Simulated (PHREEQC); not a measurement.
Part of a PHREEQC output (ion-association model, phreeqc.dat) (species under 1e-09 mol/kgw left out):

```
Initial solution 1.

-----------------------------Solution composition------------------------------

	Elements           Molality       Moles

	Al                3.800e-05   3.800e-05
	Cu(2)             3.400e-02   3.400e-02
	N(5)              2.401e-01   2.401e-01
	S(6)              3.400e-02   3.400e-02

----------------------------Description of solution----------------------------

                                       pH  =   0.777      Charge balance
                                       pe  =   4.000
    Specific Conductance (µS/cm,  20°C)  = 64668
                        Density (g/cm³)  =   1.01121
                               Volume (L)  =   1.00925
                        Activity of water  =   0.991
                 Ionic strength (mol/kgw)  =   3.144e-01
                       Mass of water (kg)  =   1.000e+00
                 Total alkalinity (eq/kg)  =  -2.400e-01
                       Temperature (°C)  =  20.00
                  Electrical balance (eq)  =  -3.816e-17
 Percent error, 100*(Cat-|An|)/(Cat+|An|)  =  -0.00
                               Iterations  =  15
                                  Total H  = 1.112524e+02
                                  Total O  = 5.636256e+01

----------------------------Distribution of species----------------------------

                                               Log       Log       Log    mole V
   Species          Molality    Activity  Molality  Activity     Gamma  cm³/mol

   H+              2.136e-01   1.670e-01    -0.670    -0.777    -0.107      0.00
   H2O             5.551e+01   9.912e-01     1.744    -0.004     0.000     18.05
Al            3.800e-05
   Al+3            2.288e-05   2.499e-06    -4.641    -5.602    -0.962    -40.35
   AlSO4+          1.406e-05   9.835e-06    -4.852    -5.007    -0.155     (0)
   Al(SO4)2-       5.773e-07   4.038e-07    -6.239    -6.394    -0.155     (0)
   AlHSO4+2        4.803e-07   1.398e-07    -6.319    -6.855    -0.536     (0)
Cu(2)         3.400e-02
   Cu+2            3.176e-02   9.171e-03    -1.498    -2.038    -0.540    -25.61
   CuSO4           2.236e-03   2.404e-03    -2.651    -2.619     0.031     12.42
N(5)          2.401e-01
   NO3-            2.401e-01   1.576e-01    -0.620    -0.802    -0.183     29.50
S(6)          3.400e-02
   HSO4-           2.641e-02   1.940e-02    -1.578    -1.712    -0.134     40.36
   SO4-2           5.339e-03   1.329e-03    -2.273    -2.876    -0.604     15.71
   CuSO4           2.236e-03   2.404e-03    -2.651    -2.619     0.031     12.42
   AlSO4+          1.406e-05   9.835e-06    -4.852    -5.007    -0.155     (0)
   Al(SO4)2-       5.773e-07   4.038e-07    -6.239    -6.394    -0.155     (0)
   AlHSO4+2        4.803e-07   1.398e-07    -6.319    -6.855    -0.536     (0)

------------------------------Saturation indices-------------------------------

  Phase               SI** log IAP   log K(293 K,   1 atm)

  Al(OH)3(a)      -14.41     -3.28   11.13  Al(OH)3
  Gibbsite        -11.68     -3.28    8.40  Al(OH)3
  H2(g)            -9.59    -12.68   -3.09  H2
  H2O(g)           -1.64     -0.00    1.63  H2O
  O2(g)           -65.81    -68.66   -2.85  O2

**For a gas, SI = log10(fugacity). Fugacity = pressure * phi / 1 atm.
  For ideal gases, phi = 1.
```

Q: What share of the S does its main species hold, and what mean charge does dissolved S carry?

A: HSO4- holds 78 % of the S; over all its species the charge per S is -1.09.

This is a speciation only: nothing precipitates in the calculation. Complexes and solids missing from the database can't appear. Rows of some solids may be left out of the saturation table. The pe isn't typed and stays at its default of 4, so the indices of metals, sulfur and redox gases mean little.
